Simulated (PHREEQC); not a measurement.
Nickel, zinc or cadmium bath: speciation

Consider water at 25 °C with 0.0039 mol/kgw NiCl2, 0.26 mol/kgw KCl and 0.023 mol/kgw MnSO4. Closed to the air; pH follows from the charge balance.

Equilibrium calculation in PHREEQC: ion-association model, wateq4f.dat.

Task: Give the saturation index SI = log(IAP/K) of Pyrochroite (Mn(OH)2), Morenosite (NiSO4:7H2O), Ni(OH)2 (Ni(OH)2), before anything precipitates. Which could form?

Result: Pyrochroite -4.82; Morenosite -3.24; Ni(OH)2 -1.17. All of them are undersaturated. (pH 6.37.)

A positive SI says that a solid can form, not how fast.
